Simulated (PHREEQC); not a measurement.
NaOH is added in steps, without added water, to 1 kg of water holding 14 mmol/kgw HF, 0.063 mmol/kgw H2SiF6 and 0.032 mmol/kgw H3PO4, at 25 °C. Oxygen is held at 0.21 atm. The system is closed to CO2. Solids allowed: SiO2(a). Others were left out.

Base run: PHREEQC, ion-association model, phreeqc.dat. Each further column changes one thing. The table gives pH.

```tsv
NaOH added (mol)	base	diluted 5-fold with water	diluted 2-fold with water	HF left out	no solid may form
0	2.55	2.96	2.72	3.54	2.55
0.0025	2.76	4.09	___	11.27	2.76
0.0055	3.05	11.37	___	11.66	3.05
0.008	3.31	11.66	10.83	11.83	3.31
0.0105	3.63	11.83	___	11.95	3.63
0.0135	4.46	11.97	___	12.06	4.46
0.016	11.11	12.06	11.88	12.13	11.11
```

Complete the blanks.


- 0.0025, diluted 2-fold with water: 3.09
- 0.0055, diluted 2-fold with water: 3.75
- 0.0105, diluted 2-fold with water: 11.46
- 0.0135, diluted 2-fold with water: 11.74

SiF6-2 is the database's only silicon fluoride.
